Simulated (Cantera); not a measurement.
Mixture: C₂H₄ : O₂ : N₂ = 1 : 1.67 : 6.27 (molar parts), at 26.0 bar, adiabatic and at constant pressure. Ignition delay is the time to a rise of 400 K.

Model: GRI-Mech 3.0 (53 species, 325 reactions), integrated in Cantera. GRI-Mech 3.0 was tuned for natural gas; its chemistry of ethylene as a main component is partial and can be far from experiment. The pressure lies above the range GRI-Mech 3.0 was tuned for (to about 10 atm).

Task: Predict: delay at 1275 K; delay at 1325 K; delay at 1375 K; delay at 1425 K; delay at 1475 K; delay at 1525 K; apparent activation energy between 1425 and 1525 K.

Result: 
```json
{
 "delay at 1275 K": "0.187 ms",
 "delay at 1325 K": "67.2 µs",
 "delay at 1375 K": "26.3 µs",
 "delay at 1425 K": "11.2 µs",
 "delay at 1475 K": "5.33 µs",
 "delay at 1525 K": "2.91 µs",
 "apparent activation energy between 1425 and 1525 K": "240 kJ/mol"
}
```
